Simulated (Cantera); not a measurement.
Feed: 1 mol C₂H₄, 0.085 mol O₂, 0.34 mol N₂, held at 2075 K and 97.5 Torr.

These are equilibrium values from Cantera (NASA tables, ideal gas, pure condensed phases), not measurements of a reactor. Candidate condensed phases: C, C₆H₆, C₇H₈, C₈H₁₈, H₂O; 136 gas species. Kinetics and transport are ignored.

Base state: H₂ 0.787, N₂ 0.132, CO 0.0675, H 0.00655, HCN 0.00631, C₂H₂ (acetylene) 0.000976, HNC 0.000409, CH₄ 2.82e-5 (mole fractions); condensed: C(graphite).

Question: What changes in the equilibrium state with this change: pressure from 97.5 Torr to 3.45 Torr?

Answer: 
```
species             before     after
----------------  --------  --------
H₂                   0.787     0.762
N₂                   0.132     0.130
CO                  0.0675    0.0666
H                  0.00655    0.0343
CH₄                2.82e-5   9.36e-7
C₂H₂ (acetylene)  0.000976  0.000945
HNC               0.000409  0.000399
HCN                0.00631   0.00616
C(graphite), mol      1.81      1.81
```
